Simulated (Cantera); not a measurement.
## Counterflow diffusion flame

A counterflow diffusion flame at 100000 Pa, nozzles 20 mm apart: fuel side 80.6 % C2H4, 19.4 % N2 at 323 K, oxidiser side 18.0 % O2, 82.0 % N2 at 475 K, fuel mass flux 1.1 times the oxidiser's; mixture-averaged transport, no radiation.

Computed with Cantera and GRI-Mech 3.0 (53 species, 325 reactions). GRI-Mech 3.0 was tuned for natural gas; its chemistry of ethylene as a main component is partial and can be far from experiment. GRI-Mech 3.0 has no aromatics or soot, which form on the fuel side of real flames. The maximum strain rate includes the flame's own expansion and is several times the mean.

```
oxidiser flux (kg/m²/s)  max strain (1/s)  mean strain (1/s)  T max (K)  peak x OH  peak x H  peak x NO  peak x CO  peak x C2H2
-----------------------  ----------------  -----------------  ---------  ---------  --------  ---------  ---------  -----------
0.25                                  187               30.3       2045    0.00578   0.00396   0.000282     0.0692       0.0665
0.33                                  240               40.1       2030    0.00575   0.00418   0.000270     0.0688       0.0657
0.42                                  299               51.0       2018    0.00573   0.00437   0.000259     0.0687       0.0650
0.55                                  382               66.8       2005    0.00570   0.00460   0.000246     0.0686       0.0643
0.72                                  489               87.4       1991    0.00565   0.00482   0.000230     0.0686       0.0634
0.93                                  618                113       1976    0.00556   0.00500   0.000213     0.0687       0.0625
1.2                                   780                146       1960    0.00545   0.00518   0.000194     0.0690       0.0613
1.6                                  1010                194       1939    0.00526   0.00534   0.000169     0.0697       0.0595
2                                    1240                243       1921    0.00508   0.00543   0.000149     0.0706       0.0578
```
x: mole fraction; the columns are a selection and need not sum to one.
